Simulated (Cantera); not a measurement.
Cantera run:

```python
import numpy as np
import cantera as ct

gas_names = """
    C CCL CCL2 CCL3 CCL4 CH CHCL CHCL3 CH2 CH2CL2 CH3 CH3CL CH4 C2 C2CL2 C2CL4 C2CL6 C2H C2HCL
    C2H2,acetylene C2H2,vinylidene C2H3,vinyl C2H4 C2H5 C2H6 C3 C3H3,propargyl C3H4,allene C3H4,propyne
    C3H4,cyclo- C3H5,allyl C3H6,propylene C3H6,cyclo- C3H7,n-propyl C3H7,i-propyl C3H8 C4 C4H2
    C4H4,1,3-cyclo- C4H6,butadiene C4H6,2-butyne C4H6,cyclo- C4H8,1-butene C4H8,cis2-buten
    C4H8,tr2-butene C4H8,isobutene C4H8,cyclo- C4H9,n-butyl C4H9,i-butyl C4H9,s-butyl C4H9,t-butyl
    C4H10,isobutane C4H10,n-butane C5 C5H6,1,3cyclo- C5H8,cyclo- C5H10,1-pentene C5H10,cyclo-
    C5H11,pentyl C5H11,t-pentyl C5H12,n-pentane C5H12,i-pentane CH3C(CH3)2CH3 C6H2 C6H5,phenyl C6H6
    C6H10,cyclo- C6H12,1-hexene C6H12,cyclo- C6H13,n-hexyl C7H7,benzyl C7H8 C7H14,1-heptene
    C7H15,n-heptyl C7H16,n-heptane C8H8,styrene C8H10,ethylbenz C8H16,1-octene C8H17,n-octyl
    C8H18,isooctane C8H18,n-octane C9H19,n-nonyl C10H8,naphthale C10H21,n-decyl C12H9,o-bipheny
    C12H10,bipheny CL CL2 H HCL H2
""".split()
cond_names = """
    C(gr) C6H6(L) C7H8(L) C8H18(L),n-octa
""".split()


def load(file, names, dense=False):
    # The tables refer to 1 bar. Condensed volumes are neglected.
    table = {s.name: s for s in ct.Species.list_from_file(file)}
    out = []
    for n in names:
        d = dict(table[n].input_data)
        d["thermo"] = dict(d["thermo"], **{"reference-pressure": 1e5})
        if dense:
            d["equation-of-state"] = {"model": "constant-volume", "density": "1e6 g/cm^3"}
        out.append(ct.Species.from_dict(d))
    return out


gas = ct.Solution(thermo="ideal-gas", species=load("nasa_gas.yaml", gas_names))
cond = {s.name: ct.Solution(thermo="fixed-stoichiometry", species=[s], name=s.name)
        for s in load("nasa_condensed.yaml", cond_names, dense=True)}
atoms = {
    'CCl4': {'C': 1, 'CL': 4},
    'H2': {'H': 2},
}
top_T = {'C(gr)': 4500}  # K; cautious upper limits of use, not melting points


def equilibrate(T, P, feed):
    n = {}
    for name, mol in feed.items():
        for a, k in atoms[name].items():
            n[a] = n.get(a, 0.0) + k * mol
    gas.TPX = T, P, n
    mass = sum(n.values()) * gas.mean_molecular_weight
    gas.equilibrate("TP")
    valid = [c for c in cond.values() if c.min_temp <= T <= top_T.get(c.name, c.max_temp)]
    mix = ct.Mixture([(gas, mass / gas.mean_molecular_weight)] + [(c, 0.0) for c in valid])
    mix.T, mix.P = T, P
    mix.equilibrate("TP", solver="vcs", rtol=1e-11, max_steps=5000)
    return mix


results = []
feed = {'CCl4': 1, 'H2': 4}  # mol
P = 133.322  # Pa
for T in [2948, 2973, 2998, 3023, 3048, 3073, 3098, 3123, 3148, 3173, 3198, 3223, 3248]:
    mix = equilibrate(T, P, feed)
    results.append((T, P, feed, dict(zip(mix.species_names, mix.species_moles))))

top = {s: max(r[3][s] / sum(r[3][g] for g in gas_names) for r in results) for s in gas_names}
cols = sorted((s for s in top if top[s] > 0.0001), key=lambda s: -top[s])[:5]
seen = [c for c in cond_names if any(r[3].get(c, 0) > 1e-12 for r in results)]
print("log10 of partial pressures in bar; condensed amounts in mol")
print(f"{'T/K':>10s}" + "".join(f"{s[:9]:>10s}" for s in cols + seen))
for T, P, feed, n in results:
    ng = sum(n[g] for g in gas_names)
    print(f"{T:10.4g}" + "".join(f"{np.log10(max(n[s] / ng * P / 1e5, 1e-99)):10.3f}" for s in cols)
          + "".join(f"{n.get(c, 0):10.4g}" for c in seen))
```

Output:

```
log10 of partial pressures in bar; condensed amounts in mol
       T/K         H        CL         C        H2       HCL
      2948    -3.098    -3.375    -4.788    -4.452    -4.563
      2973    -3.095    -3.374    -4.727    -4.513    -4.627
      2998    -3.092    -3.374    -4.669    -4.575    -4.690
      3023    -3.089    -3.374    -4.612    -4.636    -4.754
      3048    -3.087    -3.374    -4.558    -4.697    -4.816
      3073    -3.086    -3.375    -4.506    -4.758    -4.879
      3098    -3.085    -3.375    -4.455    -4.819    -4.940
      3123    -3.084    -3.376    -4.408    -4.880    -5.002
      3148    -3.083    -3.376    -4.362    -4.940    -5.062
      3173    -3.083    -3.377    -4.320    -5.000    -5.123
      3198    -3.083    -3.378    -4.280    -5.059    -5.182
      3223    -3.083    -3.379    -4.243    -5.117    -5.241
      3248    -3.083    -3.380    -4.209    -5.175    -5.299
```

These are equilibrium values from Cantera (NASA tables, ideal gas, pure condensed phases), not measurements of a reactor.
